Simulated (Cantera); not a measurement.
Standard-state values (1 bar) from the NASA 1993 polynomials, evaluated with Cantera. Values are per mole of reaction as written; species without (g) are pure solids or liquids, kept so even where they would boil at 1 bar.

Q: Between 300 and 900 K, where is each reaction favourable under standard conditions?
- 2 HCl(g) + 2 NaOH ⇌ 2 H2O(g) + 2 Na(g) + Cl2(g)
- 2 NaOH(g) + H2(g) ⇌ 2 H2O(g) + 2 Na

A: 
- 2 HCl(g) + 2 NaOH ⇌ 2 H2O(g) + 2 Na(g) + Cl2(g): ΔG° is 646 kJ at 300 K and 438 kJ at 900 K; it stays positive (K < 1). ΔH° is 701 kJ and ΔS° 292 J/K at 900 K.
- 2 NaOH(g) + H2(g) ⇌ 2 H2O(g) + 2 Na: ΔG° is -56 kJ at 300 K and 1 kJ at 900 K; it changes sign between 825 and 900 K. ΔH° is -84 kJ and ΔS° -94 J/K at 900 K.
